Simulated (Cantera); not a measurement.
Equilibrium for roasting and sulfation: FeS + O2 + CO2

Charge: 1 mol FeS, a varied amount of O2, 8 mol CO2, equilibrated at 0.0100 bar.

Equilibrium computed with Cantera from the NASA thermochemical tables; the gas is ideal and each condensed phase is pure. Candidate condensed phases: C, Fe, Fe(CO)5, FeO, FeS, FeSO4, FeS2, Fe2O3, Fe2(SO4)3, Fe3O4, S; 25 gas species. Metal and sulfide melt together well below either melting point, which pure phases cannot show. Mutual solubility and eutectic melting of coexisting phases are not modelled. The tables' stoichiometric FeO is somewhat more stable than real wüstite, so its field is too wide. FeO, FeS: taken at fixed stoichiometry. The numbers say what is thermodynamically allowed, not how fast it happens.

Problem. Map the stable condensed phases over T = 427, 527, 627, 727, 827, 927, 1027, 1127, 1227, 1327, 1427, 1527 °C and n(O2) in mol = 0.33, 0.41, 0.51, 0.65, 0.81, 1, 1.3, 1.6, 2, 2.5, 3.2, 4.

Solution. 
```
T in °C \ n(O2) in mol
         0.33 0.41 0.51 0.65 0.81    1  1.3  1.6    2  2.5  3.2    4
   1527     A    A    A    A    A    A    A    B    B    B    B    B
   1427     A    A    A    A    A    A    A    B    B    B    B    B
   1327     A    A    A    A    A    A    A    B    B    B    B    B
   1227     A    A    A    A    A    A    A    B    B    B    B    B
   1127     A    A    A    A    A    A    A    B    B    C    C    C
   1027     A    A    A    A    A    A    D    B    C    C    C    C
    927     E    E    E    E    E    A    B    B    C    C    C    C
    827     F    F    F    F    F    F    F    B    C    C    C    C
    727     F    F    F    F    F    F    F    B    C    C    C    C
    627     F    F    F    F    F    F    F    B    C    C    C    C
    527     F    F    F    F    F    F    F    F    C    C    C    C
    427     G    H    H    H    H    H    H    H    I    I    I    I
```
A: FeO; B: Fe3O4; C: Fe2O3; D: FeO + Fe3O4; E: FeO + FeS; F: FeS + Fe3O4; G: FeS + FeS2 + Fe3O4; H: FeS2 + Fe3O4; I: Fe2O3 + Fe2(SO4)3.
